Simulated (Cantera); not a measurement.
What does this Cantera script print?

```python
import numpy as np
import cantera as ct

gas_names = """
    C CN CO CO2 C2 CCN CNC C2N2 C2O C3 C3O2 C4 C4N2 C5 N NCO NO NO2 NO3 N2 N2O O O2 O3 Si SiC SiC2 SiN
    SiO SiO2 Si2 Si2C Si2N Si3
""".split()
cond_names = """
    C(gr) Si(cr) Si(L) SiC(b) SiO2(Lqz) SiO2(hqz) SiO2(L) Si2N2O(s) Si3N4(a)
""".split()


def load(file, names, dense=False):
    # The tables refer to 1 bar. Condensed volumes are neglected.
    table = {s.name: s for s in ct.Species.list_from_file(file)}
    out = []
    for n in names:
        d = dict(table[n].input_data)
        d["thermo"] = dict(d["thermo"], **{"reference-pressure": 1e5})
        if dense:
            d["equation-of-state"] = {"model": "constant-volume", "density": "1e6 g/cm^3"}
        out.append(ct.Species.from_dict(d))
    return out


gas = ct.Solution(thermo="ideal-gas", species=load("nasa_gas.yaml", gas_names))
cond = {s.name: ct.Solution(thermo="fixed-stoichiometry", species=[s], name=s.name)
        for s in load("nasa_condensed.yaml", cond_names, dense=True)}
atoms = {
    'SiC': {'Si': 1, 'C': 1},
    'N2O': {'N': 2, 'O': 1},
    'N2': {'N': 2},
}
top_T = {'C(gr)': 4500, 'SiC(b)': 3050, 'Si2N2O(s)': 2100, 'Si3N4(a)': 2400}  # K; cautious upper limits of use, not melting points


def equilibrate(T, P, feed):
    n = {}
    for name, mol in feed.items():
        for a, k in atoms[name].items():
            n[a] = n.get(a, 0.0) + k * mol
    gas.TPX = T, P, n
    mass = sum(n.values()) * gas.mean_molecular_weight
    gas.equilibrate("TP")
    valid = [c for c in cond.values() if c.min_temp <= T <= top_T.get(c.name, c.max_temp)]
    mix = ct.Mixture([(gas, mass / gas.mean_molecular_weight)] + [(c, 0.0) for c in valid])
    mix.T, mix.P = T, P
    mix.equilibrate("TP", solver="vcs", rtol=1e-11, max_steps=5000)
    return mix


results = []
P = 68  # Pa
for T in [1025, 1100, 1175, 1250, 1325, 1400, 1475, 1550, 1625, 1700, 1775, 1850, 1925, 2000]:
    for m in [0.019, 0.031, 0.051, 0.083, 0.14, 0.22, 0.36, 0.6, 0.97]:
        feed = {'SiC': 1, 'N2O': m, 'N2': 11}  # mol
        mix = equilibrate(T, P, feed)
        results.append((T, P, feed, dict(zip(mix.species_names, mix.species_moles))))

for T, P, feed, n in results:
    print(f"{T:7g} {feed['N2O']:10.4g}  " + (" + ".join(c for c in cond_names if n.get(c, 0) > 1e-12) or "gas only"))
```

Result:

```
   1025      0.019  C(gr) + Si2N2O(s) + Si3N4(a)
   1025      0.031  C(gr) + Si2N2O(s) + Si3N4(a)
   1025      0.051  C(gr) + Si2N2O(s) + Si3N4(a)
   1025      0.083  C(gr) + Si2N2O(s) + Si3N4(a)
   1025       0.14  C(gr) + Si2N2O(s) + Si3N4(a)
   1025       0.22  C(gr) + Si2N2O(s) + Si3N4(a)
   1025       0.36  C(gr) + Si2N2O(s) + Si3N4(a)
   1025        0.6  C(gr) + Si2N2O(s)
   1025       0.97  C(gr) + Si2N2O(s)
   1100      0.019  C(gr) + Si2N2O(s) + Si3N4(a)
   1100      0.031  C(gr) + Si2N2O(s) + Si3N4(a)
   1100      0.051  C(gr) + Si2N2O(s) + Si3N4(a)
   1100      0.083  C(gr) + Si2N2O(s) + Si3N4(a)
   1100       0.14  C(gr) + Si2N2O(s) + Si3N4(a)
   1100       0.22  C(gr) + Si2N2O(s) + Si3N4(a)
   1100       0.36  C(gr) + Si2N2O(s) + Si3N4(a)
   1100        0.6  C(gr) + Si2N2O(s)
   1100       0.97  C(gr) + Si2N2O(s)
   1175      0.019  C(gr) + Si2N2O(s) + Si3N4(a)
   1175      0.031  C(gr) + Si2N2O(s) + Si3N4(a)
   1175      0.051  C(gr) + Si2N2O(s) + Si3N4(a)
   1175      0.083  C(gr) + Si2N2O(s) + Si3N4(a)
   1175       0.14  C(gr) + Si2N2O(s) + Si3N4(a)
   1175       0.22  C(gr) + Si2N2O(s) + Si3N4(a)
   1175       0.36  C(gr) + Si2N2O(s) + Si3N4(a)
   1175        0.6  C(gr) + Si2N2O(s)
   1175       0.97  C(gr) + Si2N2O(s)
   1250      0.019  C(gr) + SiC(b) + Si2N2O(s)
   1250      0.031  C(gr) + SiC(b) + Si2N2O(s)
   1250      0.051  C(gr) + SiC(b) + Si2N2O(s)
   1250      0.083  C(gr) + SiC(b) + Si2N2O(s)
   1250       0.14  C(gr) + SiC(b) + Si2N2O(s)
   1250       0.22  C(gr) + SiC(b) + Si2N2O(s)
   1250       0.36  C(gr) + SiC(b) + Si2N2O(s)
   1250        0.6  C(gr) + Si2N2O(s)
   1250       0.97  C(gr) + Si2N2O(s)
   1325      0.019  SiC(b) + Si2N2O(s)
   1325      0.031  SiC(b) + Si2N2O(s)
   1325      0.051  SiC(b) + Si2N2O(s)
   1325      0.083  C(gr) + SiC(b) + Si2N2O(s)
   1325       0.14  C(gr) + SiC(b) + Si2N2O(s)
   1325       0.22  C(gr) + SiC(b) + Si2N2O(s)
   1325       0.36  C(gr) + SiC(b) + Si2N2O(s)
   1325        0.6  C(gr) + Si2N2O(s)
   1325       0.97  C(gr) + Si2N2O(s)
   1400      0.019  SiC(b) + Si2N2O(s)
   1400      0.031  SiC(b) + Si2N2O(s)
   1400      0.051  SiC(b) + Si2N2O(s)
   1400      0.083  SiC(b) + Si2N2O(s)
   1400       0.14  SiC(b) + Si2N2O(s)
   1400       0.22  SiC(b) + Si2N2O(s)
   1400       0.36  SiC(b) + Si2N2O(s)
   1400        0.6  SiC(b) + Si2N2O(s)
   1400       0.97  SiC(b) + Si2N2O(s)
   1475      0.019  SiC(b) + Si2N2O(s)
   1475      0.031  SiC(b) + Si2N2O(s)
   1475      0.051  SiC(b) + Si2N2O(s)
   1475      0.083  SiC(b) + Si2N2O(s)
   1475       0.14  SiC(b) + Si2N2O(s)
   1475       0.22  SiC(b) + Si2N2O(s)
   1475       0.36  SiC(b) + Si2N2O(s)
   1475        0.6  SiC(b) + Si2N2O(s)
   1475       0.97  SiC(b) + Si2N2O(s)
   1550      0.019  SiC(b)
   1550      0.031  SiC(b)
   1550      0.051  SiC(b)
   1550      0.083  SiC(b)
   1550       0.14  SiC(b) + Si2N2O(s)
   1550       0.22  SiC(b) + Si2N2O(s)
   1550       0.36  SiC(b) + Si2N2O(s)
   1550        0.6  SiC(b) + Si2N2O(s)
   1550       0.97  SiC(b) + Si2N2O(s)
   1625      0.019  SiC(b)
   1625      0.031  SiC(b)
   1625      0.051  SiC(b)
   1625      0.083  SiC(b)
   1625       0.14  SiC(b)
   1625       0.22  SiC(b)
   1625       0.36  SiC(b)
   1625        0.6  SiC(b)
   1625       0.97  SiC(b)
   1700      0.019  SiC(b)
   1700      0.031  SiC(b)
   1700      0.051  SiC(b)
   1700      0.083  SiC(b)
   1700       0.14  SiC(b)
   1700       0.22  SiC(b)
   1700       0.36  SiC(b)
   1700        0.6  SiC(b)
   1700       0.97  SiC(b)
   1775      0.019  SiC(b)
   1775      0.031  SiC(b)
   1775      0.051  SiC(b)
   1775      0.083  SiC(b)
   1775       0.14  SiC(b)
   1775       0.22  SiC(b)
   1775       0.36  SiC(b)
   1775        0.6  SiC(b)
   1775       0.97  SiC(b)
   1850      0.019  SiC(b)
   1850      0.031  SiC(b)
   1850      0.051  SiC(b)
   1850      0.083  SiC(b)
   1850       0.14  SiC(b)
   1850       0.22  SiC(b)
   1850       0.36  SiC(b)
   1850        0.6  SiC(b)
   1850       0.97  SiC(b)
   1925      0.019  SiC(b)
   1925      0.031  SiC(b)
   1925      0.051  SiC(b)
   1925      0.083  SiC(b)
   1925       0.14  SiC(b)
   1925       0.22  SiC(b)
   1925       0.36  SiC(b)
   1925        0.6  SiC(b)
   1925       0.97  SiC(b)
   2000      0.019  C(gr) + SiC(b)
   2000      0.031  C(gr) + SiC(b)
   2000      0.051  SiC(b)
   2000      0.083  SiC(b)
   2000       0.14  SiC(b)
   2000       0.22  SiC(b)
   2000       0.36  SiC(b)
   2000        0.6  SiC(b)
   2000       0.97  SiC(b)
```

These are equilibrium values from Cantera (NASA tables, ideal gas, pure condensed phases), not measurements of a reactor. Mutual solubility and eutectic melting of coexisting phases are not modelled.
